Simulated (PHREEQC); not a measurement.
Predominance of As at 10 °C: total As 3e-07 mol/kgw, in an inert sodium salt; pH is set by adding NaOH or an inert acid, and the ionic strength runs from 0.0010 to 0.12 mol/kgw over the map. No CO2 enters from the air. The second axis is pe, inside the stability field of water, with full redox equilibrium. Solids allowed: Arsenolite, As_native. Others were left out.  Each point names the form that holds most of the As.

Model: ion-association model, wateq4f.dat, run in PHREEQC.

**Question.** Which form predominates at each of these points? (1) pH 2, pe 6 (Eh 0.34 V); (2) pH 4, pe 12 (Eh 0.67 V); (3) pH 5, pe 11 (Eh 0.62 V); (4) pH 1, pe 18 (Eh 1.01 V); (5) pH 9, pe 7 (Eh 0.39 V).

**Answer.** (1) H3AsO3 (aq); (2) H2AsO4-; (3) H2AsO4-; (4) H3AsO4 (aq); (5) HAsO4-2.

Phases and species missing from the database can't appear, and slow reactions may keep a real system off this map. Away from 25 °C the constants follow the database's enthalpies or fits; those with neither stay at their 25 °C values.
